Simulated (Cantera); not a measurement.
Input: 1 mol CH3OH, 0.047 mol O2, 0.36 mol H2, 0.32 mol CO2, held at 500 °C and 13300 Pa.

Equilibrium computed with Cantera from the NASA thermochemical tables; the gas is ideal and each condensed phase is pure. Candidate condensed phases: C, C6H6, C7H8, C8H18, H2O; 110 gas species. Kinetics and transport are ignored.

Base state: H2 0.484, H2O 0.217, CO2 0.162, CO 0.0706, CH4 0.0661 (mole fractions); condensed: C(graphite).

**Question.** What changes in the equilibrium state with this change: CH3OH replaced by acetone?

**Answer.** 
```json
[
 {"species": "H2", "before": "0.484", "after": "0.549"},
 {"species": "H2O", "before": "0.217", "after": "0.201"},
 {"species": "CO2", "before": "0.162", "after": "0.108"},
 {"species": "CH4", "before": "0.0661", "after": "0.0850"},
 {"species": "CO", "before": "0.0706", "after": "0.0576"},
 {"species": "C(graphite), mol", "before": "0.473", "after": "2.40"}
]
```
The feed counts by its element totals alone.
